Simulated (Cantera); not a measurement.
Charge: 1 mol Si₃N₄, 3.2 mol N₂O, 150 mol H₂.

Equilibrium computed with Cantera from the NASA thermochemical tables; the gas is ideal and each condensed phase is pure. Candidate condensed phases: H₂O, Si, SiO₂, Si₂N₂O, Si₃N₄; 35 gas species. Mutual solubility and eutectic melting of coexisting phases are not modelled. The tables hold silica as quartz up to 1696 K and as liquid above; real silica turns to tridymite and cristobalite and melts near 1996 K. Equilibrium is a limit: real reactors are often held back by kinetics, nucleation or transport.

Stable condensed phases, one row left out:

```
T in °C \ P in Pa
            0.10    0.75     5.6      42     320    2400   18000  130000 1000000
   1950        A       A       A       A       A       A       A       A       A
   1850        A       A       A       A       A       A       A       A       A
   1750        A       A       A       A       A       A       A       A       B
   1650        A       A       A       A       A       A       A       C       B
   1550        A       A       A       A       A       A       C       B       B
   1450        A       A       A       A       A       C       B       B       B
   1350        A       A       A       A       C       C       B       B       B
   1150        A       C       C       C       B       B       B       B       B
   1050        C       C       B       B       B       B       B       B       B
    950        C       B       B       B       B       B       B       B       B
    850        B       B       B       B       B       B       B       B       B
```

A: gas only; B: SiO₂ + Si₂N₂O; C: SiO₂.

### Question
Give the row for 1250 °C.

### Answer
0.10: gas only; 0.75: gas only; 5.6: gas only; 42: SiO₂; 320: SiO₂; 2400: SiO₂ + Si₂N₂O; 18000: SiO₂ + Si₂N₂O; 130000: SiO₂ + Si₂N₂O; 1000000: SiO₂ + Si₂N₂O.
